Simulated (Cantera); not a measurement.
A perfectly stirred reactor is fed with C2H6 : O2 : N2 = 1 : 7.61 : 28.6 (molar parts), at 450000 Pa; it is adiabatic with a 498 K inlet, and is followed from long to short residence time, starting on the burning branch (τ in s: 0.04, 0.019, 0.0091, 0.0043, 0.0021, 0.00098, 0.00047, 0.00022, 0.00011, 5e-05, 2.4e-05).

Cantera simulation using GRI-Mech 3.0 (53 species, 325 reactions); the numbers are that mechanism's predictions, not measurements.

What does this change do: pressure from 450000 Pa to 230000 Pa?


```csv
quantity,before,after
"blow-out, bracketed by the residence times tried","burning at 0.980 ms, out at 0.470 ms","burning at 0.980 ms, out at 0.470 ms"
x(C2H6) at τ = 40.0 ms,3.37e-6,3.84e-6
x(O2) at τ = 40.0 ms,0.109,0.109
x(CH2O) at τ = 40.0 ms,7.94e-7,9.49e-7
x(H) at τ = 40.0 ms,1.56e-6,5.41e-6
x(CO) at τ = 40.0 ms,0.000334,0.000427
x(C2H6) at τ = 0.980 ms,5.56e-5,5.68e-5
x(O2) at τ = 0.980 ms,0.112,0.112
x(CH2O) at τ = 0.980 ms,1.94e-5,2.35e-5
x(H) at τ = 0.980 ms,4.00e-5,0.000123
x(CO) at τ = 0.980 ms,0.00543,0.00625
```

What does this change do: inlet temperature 498 to 625 K?


```csv
quantity,before,after
"blow-out, bracketed by the residence times tried","burning at 0.980 ms, out at 0.470 ms","burning at 0.220 ms, out at 0.110 ms"
x(C2H6) at τ = 40.0 ms,3.37e-6,2.02e-6
x(O2) at τ = 40.0 ms,0.109,0.109
x(CH2O) at τ = 40.0 ms,7.94e-7,5.39e-7
x(H) at τ = 40.0 ms,1.56e-6,2.03e-6
x(CO) at τ = 40.0 ms,0.000334,0.000245
x(C2H6) at τ = 0.980 ms,5.56e-5,2.71e-5
x(O2) at τ = 0.980 ms,0.112,0.110
x(CH2O) at τ = 0.980 ms,1.94e-5,1.01e-5
x(H) at τ = 0.980 ms,4.00e-5,5.60e-5
x(CO) at τ = 0.980 ms,0.00543,0.00333
```
